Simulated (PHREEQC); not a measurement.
PHREEQC input (ion-association model, phreeqc.dat):

```
SOLUTION 1
  temp 20
  units mol/kgw
  pH 7 charge
  S(6) 0.2
  Cl 0.44
  Cu(2) 0.22
  N(5) 0.068
  Ca 0.034
END
```

Output (species under 1e-10 mol/kgw left out):

```
Initial solution 1.

-----------------------------Solution composition------------------------------

	Elements           Molality       Moles

	Ca                3.400e-02   3.400e-02
	Cl                4.400e-01   4.400e-01
	Cu(2)             2.200e-01   2.200e-01
	N(5)              6.800e-02   6.800e-02
	S(6)              2.000e-01   2.000e-01

----------------------------Description of solution----------------------------

                                       pH  =   0.698      Charge balance
                                       pe  =   4.000
    Specific Conductance (µS/cm,  20°C)  = 87913
                        Density (g/cm³)  =   1.04097
                               Volume (L)  =   1.01326
                        Activity of water  =   0.980
                 Ionic strength (mol/kgw)  =   8.794e-01
                       Mass of water (kg)  =   1.000e+00
                 Total alkalinity (eq/kg)  =  -4.000e-01
                       Temperature (°C)  =  20.00
                  Electrical balance (eq)  =   6.939e-17
 Percent error, 100*(Cat-|An|)/(Cat+|An|)  =   0.00
                               Iterations  =  11
                                  Total H  = 1.114124e+02
                                  Total O  = 5.651022e+01

----------------------------Distribution of species----------------------------

                                               Log       Log       Log    mole V
   Species          Molality    Activity  Molality  Activity     Gamma  cm³/mol

   H+              2.677e-01   2.003e-01    -0.572    -0.698    -0.126      0.00
   H2O             5.551e+01   9.804e-01     1.744    -0.009     0.000     18.05
Ca            3.400e-02
   Ca+2            2.173e-02   5.424e-03    -1.663    -2.266    -0.603    -16.69
   CaHSO4+         8.100e-03   6.269e-03    -2.091    -2.203    -0.111     (0)
   CaSO4           4.165e-03   5.100e-03    -2.380    -2.292     0.088      7.30
Cl            4.400e-01
   Cl-             4.069e-01   2.513e-01    -0.391    -0.600    -0.209     18.70
   CuCl+           2.937e-02   1.800e-02    -1.532    -1.745    -0.213      3.48
   CuCl2           1.877e-03   2.299e-03    -2.726    -2.638     0.088     24.79
   CuCl3-          3.057e-06   1.873e-06    -5.515    -5.727    -0.213     (0)
   CuCl4-2         1.174e-08   2.097e-09    -7.930    -8.678    -0.748     (0)
Cu(2)         2.200e-01
   Cu+2            1.586e-01   3.413e-02    -0.800    -1.467    -0.667    -25.20
   CuSO4           3.018e-02   3.695e-02    -1.520    -1.432     0.088     12.42
   CuCl+           2.937e-02   1.800e-02    -1.532    -1.745    -0.213      3.48
   CuCl2           1.877e-03   2.299e-03    -2.726    -2.638     0.088     24.79
   CuCl3-          3.057e-06   1.873e-06    -5.515    -5.727    -0.213     (0)
   CuCl4-2         1.174e-08   2.097e-09    -7.930    -8.678    -0.748     (0)
   CuOH+           2.726e-09   1.670e-09    -8.564    -8.777    -0.213     (0)
N(5)          6.800e-02
   NO3-            6.800e-02   3.852e-02    -1.167    -1.414    -0.247     29.92
S(6)          2.000e-01
   HSO4-           1.242e-01   9.613e-02    -0.906    -1.017    -0.111     40.66
   SO4-2           3.334e-02   5.493e-03    -1.477    -2.260    -0.783     17.06
   CuSO4           3.018e-02   3.695e-02    -1.520    -1.432     0.088     12.42
   CaHSO4+         8.100e-03   6.269e-03    -2.091    -2.203    -0.111     (0)
   CaSO4           4.165e-03   5.100e-03    -2.380    -2.292     0.088      7.30

------------------------------Saturation indices-------------------------------

  Phase               SI** log IAP   log K(293 K,   1 atm)

  Gypsum            0.04     -4.54   -4.58  CaSO4:2H2O
  H2(g)            -9.44    -12.52   -3.09  H2
  H2O(g)           -1.64     -0.01    1.63  H2O
  O2(g)           -66.13    -68.99   -2.85  O2

**For a gas, SI = log10(fugacity). Fugacity = pressure * phi / 1 atm.
  For ideal gases, phi = 1.
```

No solid was allowed to form. Ionic strength above about 0.7 mol/kgw puts this run outside the model's range. Species that the database lacks are ignored. Rows of some solids may be left out of the saturation table. The pe isn't typed and stays at its default of 4, so the indices of metals, sulfur and redox gases mean little. The printed conductance leaves out ions that have no diffusion coefficient in the database.
